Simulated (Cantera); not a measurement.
Standard-state values (1 bar) from the NASA 1993 polynomials, evaluated with Cantera. Values are per mole of reaction as written; species without (g) are pure solids or liquids, kept so even where they would boil at 1 bar. NbO: taken at fixed stoichiometry.

2 Nb2O5 + 3 H2(g) → 4 NbO + 6 OH(g)

```json
[
 {"T (K)": "2098", "ΔH° (kJ)": "2043.7", "ΔS° (J/K)": "412.1", "ΔG° (kJ)": "1179.0", "log10 K": "-29.35", "condensed phases": "Nb2O5(l), NbO(s)"},
 {"T (K)": "2173", "ΔH° (kJ)": "2033.9", "ΔS° (J/K)": "407.5", "ΔG° (kJ)": "1148.3", "log10 K": "-27.60", "condensed phases": "Nb2O5(l), NbO(s)"},
 {"T (K)": "2248", "ΔH° (kJ)": "(withheld)", "ΔS° (J/K)": "(withheld)", "ΔG° (kJ)": "(withheld)", "log10 K": "(withheld)", "condensed phases": "Nb2O5(l), NbO(l)"},
 {"T (K)": "2323", "ΔH° (kJ)": "(withheld)", "ΔS° (J/K)": "(withheld)", "ΔG° (kJ)": "(withheld)", "log10 K": "(withheld)", "condensed phases": "Nb2O5(l), NbO(l)"},
 {"T (K)": "2398", "ΔH° (kJ)": "2346.9", "ΔS° (J/K)": "549.6", "ΔG° (kJ)": "1029.0", "log10 K": "-22.41", "condensed phases": "Nb2O5(l), NbO(l)"},
 {"T (K)": "2473", "ΔH° (kJ)": "2337.6", "ΔS° (J/K)": "545.8", "ΔG° (kJ)": "987.9", "log10 K": "-20.87", "condensed phases": "Nb2O5(l), NbO(l)"},
 {"T (K)": "2548", "ΔH° (kJ)": "2328.2", "ΔS° (J/K)": "542.0", "ΔG° (kJ)": "947.1", "log10 K": "-19.42", "condensed phases": "Nb2O5(l), NbO(l)"},
 {"T (K)": "2623", "ΔH° (kJ)": "(withheld)", "ΔS° (J/K)": "(withheld)", "ΔG° (kJ)": "(withheld)", "log10 K": "(withheld)", "condensed phases": "Nb2O5(l), NbO(l)"},
 {"T (K)": "2698", "ΔH° (kJ)": "(withheld)", "ΔS° (J/K)": "(withheld)", "ΔG° (kJ)": "(withheld)", "log10 K": "(withheld)", "condensed phases": "Nb2O5(l), NbO(l)"}
]
```

Task: Fill in the missing entries.

Result: 
- 2248, ΔH° (kJ): 2365.8
- 2248, ΔS° (J/K): 557.7
- 2248, ΔG° (kJ): 1112.0
- 2248, log10 K: -25.84
- 2323, ΔH° (kJ): 2356.3
- 2323, ΔS° (J/K): 553.6
- 2323, ΔG° (kJ): 1070.3
- 2323, log10 K: -24.07
- 2623, ΔH° (kJ): 2318.9
- 2623, ΔS° (J/K): 538.4
- 2623, ΔG° (kJ): 906.6
- 2623, log10 K: -18.05
- 2698, ΔH° (kJ): 2309.6
- 2698, ΔS° (J/K): 535.0
- 2698, ΔG° (kJ): 866.3
- 2698, log10 K: -16.77
